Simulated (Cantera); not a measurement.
An adiabatic, constant-volume homogeneous reactor starts with C₂H₄ : O₂ : N₂ = 1 : 5.88 : 26.5 (molar parts), at 1298 K and 9.70 bar. Integrator tolerance rtol = 1e-08.

Cantera simulation using GRI-Mech 3.0 (53 species, 325 reactions); the numbers are that mechanism's predictions, not measurements. GRI-Mech 3.0 was tuned for natural gas; its chemistry of ethylene as a main component is partial and can be far from experiment.

What does this change do: 2.8 parts H2O added?


| quantity | before | after |
|---|---|---|
| time of steepest temperature rise | 0.114 ms | 0.115 ms |
| temperature at 0.700 s | 2527 K | 2415 K |
| equilibrium temperature | 2527 K | 2415 K |
| x(C₂H₄) at 0.700 s | <1e-12 (gas-phase equilibrium <1e-12) | <1e-12 (gas-phase equilibrium <1e-12) |
| x(O₂) at 0.700 s | 0.0782 (gas-phase equilibrium 0.0782) | 0.0731 (gas-phase equilibrium 0.0731) |
| x(H₂O) at 0.700 s | 0.0571 (gas-phase equilibrium 0.0571) | 0.130 (gas-phase equilibrium 0.130) |
| x(C₂H₆) at 0.700 s | <1e-12 (gas-phase equilibrium <1e-12) | <1e-12 (gas-phase equilibrium <1e-12) |
| x(H₂O₂) at 0.700 s | 5.19e-7 (gas-phase equilibrium 5.19e-7) | 8.69e-7 (gas-phase equilibrium 8.69e-7) |

What does this change do: pressure from 9.70 bar to 19.0 bar?


```
quantity                                                            before                                    after
---------------------------------  ---------------------------------------  ---------------------------------------
time of steepest temperature rise                                 0.114 ms                                 0.159 ms
temperature at 0.700 s                                              2527 K                                   2537 K
equilibrium temperature                                             2527 K                                   2537 K
x(C₂H₄) at 0.700 s                   <1e-12 (gas-phase equilibrium <1e-12)    <1e-12 (gas-phase equilibrium <1e-12)
x(O₂) at 0.700 s                     0.0782 (gas-phase equilibrium 0.0782)    0.0781 (gas-phase equilibrium 0.0781)
x(H₂O) at 0.700 s                    0.0571 (gas-phase equilibrium 0.0571)    0.0575 (gas-phase equilibrium 0.0575)
x(C₂H₆) at 0.700 s                   <1e-12 (gas-phase equilibrium <1e-12)    <1e-12 (gas-phase equilibrium <1e-12)
x(H₂O₂) at 0.700 s                 5.19e-7 (gas-phase equilibrium 5.19e-7)  7.48e-7 (gas-phase equilibrium 7.48e-7)
```
The pressure lies above the range GRI-Mech 3.0 was tuned for (to about 10 atm).
